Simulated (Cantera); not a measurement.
What does this Cantera script print?

```python
import numpy as np
import cantera as ct

gas = ct.Solution("gri30.yaml")
gas.TPX = 1998, 49000, {'CH4': 1, 'CO2': 1.6, 'H2': 0.82}
reactor = ct.IdealGasConstPressureReactor(gas, energy="off", clone=False)
net = ct.ReactorNet([reactor])
net.rtol, net.atol = 1e-08, 1e-18
show = ['CH4', 'CO2', 'H2', 'CH2CO', 'OH', 'CH2O', 'H2O2']
times = np.geomspace(0.0006, 300, 14)

steps = ct.SolutionArray(gas, extra=["t"])
rows = []
print(f"{'t/s':>10s}{'T/K':>9s}{'P/Pa':>11s}" + "".join(f"{s:>11s}" for s in show))
for t in times:
    while net.time < t:
        t_next = net.step()
        steps.append(gas.state, t=t_next)
    rows.append([np.interp(t, steps.t, y) for y in (steps.T, steps.P, *steps(*show).X.T)])
    print(f"{t:10.3e}{rows[-1][0]:9.1f}{rows[-1][1]:11.4g}" + "".join(f"{x:11.3e}" for x in rows[-1][2:]))
rate = np.gradient(steps.T, steps.t)
print("integrator steps:", len(steps.t))
if steps.T.max() > steps.T[0] + 200:
    print(f"time of steepest temperature rise: {steps.t[rate.argmax()]:.4e} s")
gas.TPX = 1998, 49000, {'CH4': 1, 'CO2': 1.6, 'H2': 0.82}
gas.equilibrate("TP")
print(f"equilibrium (TP): T = {gas.T:.1f} K  " + "  ".join(f"{s} {gas[s].X[0]:.3e}" for s in show))
```

It prints:

```
       t/s      T/K       P/Pa        CH4        CO2         H2      CH2CO         OH       CH2O       H2O2
 6.000e-04   1998.0    4.9e+04  7.851e-02  2.731e-01  3.370e-01  7.313e-05  4.383e-05  5.606e-05  2.136e-11
 1.646e-03   1998.0    4.9e+04  2.495e-02  1.340e-01  2.886e-01  1.451e-04  8.314e-05  2.453e-05  7.060e-11
 4.518e-03   1998.0    4.9e+04  1.014e-02  6.385e-02  2.818e-01  1.379e-04  1.018e-04  1.122e-05  1.027e-10
 1.240e-02   1998.0    4.9e+04  7.624e-03  4.571e-02  3.341e-01  6.313e-05  7.173e-05  4.839e-06  5.122e-11
 3.402e-02   1998.0    4.9e+04  4.571e-03  3.110e-02  3.872e-01  1.871e-05  4.680e-05  1.594e-06  2.192e-11
 9.334e-02   1998.0    4.9e+04  1.559e-03  2.282e-02  4.209e-01  2.704e-06  3.362e-05  3.796e-07  1.134e-11
 2.561e-01   1998.0    4.9e+04  3.541e-05  2.095e-02  4.294e-01  2.368e-08  3.120e-05  4.620e-08  9.766e-12
 7.028e-01   1998.0    4.9e+04  4.189e-09  2.093e-02  4.295e-01  1.682e-12  3.138e-05  3.925e-08  9.876e-12
 1.928e+00   1998.0    4.9e+04  4.186e-09  2.093e-02  4.295e-01  1.680e-12  3.138e-05  3.925e-08  9.876e-12
 5.292e+00   1998.0    4.9e+04  4.186e-09  2.093e-02  4.295e-01  1.680e-12  3.138e-05  3.925e-08  9.876e-12
 1.452e+01   1998.0    4.9e+04  4.186e-09  2.093e-02  4.295e-01  1.680e-12  3.138e-05  3.925e-08  9.876e-12
 3.984e+01   1998.0    4.9e+04  4.186e-09  2.093e-02  4.295e-01  1.680e-12  3.138e-05  3.925e-08  9.876e-12
 1.093e+02   1998.0    4.9e+04  4.186e-09  2.093e-02  4.295e-01  1.680e-12  3.138e-05  3.925e-08  9.876e-12
 3.000e+02   1998.0    4.9e+04  4.186e-09  2.093e-02  4.295e-01  1.680e-12  3.138e-05  3.925e-08  9.876e-12
integrator steps: 1803
equilibrium (TP): T = 1998.0 K  CH4 4.819e-09  CO2 2.093e-02  H2 4.295e-01  CH2CO 1.932e-12  OH 3.138e-05  CH2O 3.925e-08  H2O2 9.876e-12
```

Model: GRI-Mech 3.0 (53 species, 325 reactions), integrated in Cantera.
